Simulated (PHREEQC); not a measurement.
Part of a PHREEQC output (Pitzer model, pitzer.dat) (species under 1e-09 mol/kgw left out):

```
Initial solution 1.

-----------------------------Solution composition------------------------------

	Elements           Molality       Moles

	C(4)              5.700e-04   5.700e-04
	Li                1.140e-03   1.140e-03

----------------------------Description of solution----------------------------

                                       pH  =  10.380      Charge balance
                                       pe  =   4.000
    Specific Conductance (µS/cm,  25°C)  = 145
                        Density (g/cm³)  =   0.99709
                               Volume (L)  =   1.00297
                        Activity of water  =   1.000
                 Ionic strength (mol/kgw)  =   1.457e-03
                       Mass of water (kg)  =   1.000e+00
                 Total alkalinity (eq/kg)  =   1.140e-03
                       Total CO2 (mol/kg)  =   5.700e-04
                       Temperature (°C)  =  25.00
                  Electrical balance (eq)  =   1.187e-13
 Percent error, 100*(Cat-|An|)/(Cat+|An|)  =   0.00
                               Iterations  =  12
                         Gamma iterations  =   3
                      Osmotic coefficient  =   0.97863
                         Density of water  =   0.99704
                                  Total H  = 1.110129e+02
                                  Total O  = 5.550818e+01

----------------------------Distribution of species----------------------------

                                                    MacInnes  MacInnes
                                MacInnes       Log       Log       Log    mole V
   Species          Molality    Activity  Molality  Activity     Gamma  cm³/mol

   OH-             2.534e-04   2.426e-04    -3.596    -3.615    -0.019     -4.10
   H2O             5.551e+01   1.000e+00     1.744    -0.000     0.000     18.07
C(4)          5.700e-04
   CO3-2           3.167e-04   2.661e-04    -3.499    -3.575    -0.076     -3.73
   HCO3-           2.533e-04   2.425e-04    -3.596    -3.615    -0.019     24.75
   CO2             2.221e-08   2.221e-08    -7.654    -7.654    -0.000     34.43
Li            1.140e-03
   Li+             1.140e-03   1.091e-03    -2.943    -2.962    -0.019     -1.40

------------------------------Saturation indices-------------------------------

  Phase               SI** log IAP   log K(298 K,   1 atm)

  CO2(g)           -6.19     -7.65   -1.47  CO2
  H2O(g)           -1.50     -0.00    1.50  H2O

**For a gas, SI = log10(fugacity). Fugacity = pressure * phi / 1 atm.
  For ideal gases, phi = 1.
```

What share of the C does its main species hold, and what mean charge does dissolved C carry?

CO3-2 holds 56 % of the C; over all its species the charge per C is -1.56.

No solid was allowed to form. Complexes and solids missing from the database can't appear. Rows of some solids may be left out of the saturation table. The pe isn't typed and stays at its default of 4, so the indices of metals, sulfur and redox gases mean little.
